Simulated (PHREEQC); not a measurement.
3 g of hydrous ferric oxide (600 m²/g; 0.2 weak and 0.005 strong sites per Fe, Dzombak-Morel constants, diffuse double layer) in 1 kg of water with 0.01 mol/kgw of an inert sodium salt and 0.019 mmol/kgw Na2SO4, 0.18 mmol/kgw CuCl2 and 0.017 mmol/kgw MgCl2, at 25 °C; the pH is set by adding NaOH or the inert anion's acid. O2 is buffered at 0.21 atm. CO2 from the air is kept out. Precipitation was switched off in this run.

Base run: PHREEQC, ion-association model, wateq4f.dat. Each further column changes one thing. The table gives S sorbed (%).

```tsv
pH	base	no electrostatic term (-no_edl)	background salt from 0.01 to 0.001 mol/kgw	oxide from 3 to 15 g/kgw	0.0071 mol/kgw NaF added
3	100.0	1.1	100.0	100.0	(withheld)
4	100.0	1.2	100.0	100.0	95.1
4.5	100.0	1.2	100.0	100.0	(withheld)
5.5	99.8	1.3	100.0	100.0	72.1
6	99.2	1.3	99.7	99.8	(withheld)
7	74.1	1.7	82.9	92.6	12.0
8	4.2	2.2	5.6	15.6	1.2
8.5	0.5	1.8	0.6	2.1	0.3
9.5	0.0	0.5	0.0	0.0	0.0
10	0.0	0.2	0.0	0.0	0.0
11	0.0	0.0	0.0	0.0	0.0
```

**Question.** Some entries are withheld; supply them.

**Answer.** 
- 3, 0.0071 mol/kgw NaF added: 98.2
- 4.5, 0.0071 mol/kgw NaF added: 92.1
- 6, 0.0071 mol/kgw NaF added: 50.8

The database's constant for dissolved Cu(OH)2 is higher than later reviews accept. The oxide is taken as insoluble; below pH 4 it would dissolve. In at least one series the solution becomes supersaturated in solids that the run did not let form, among them Tenorite.
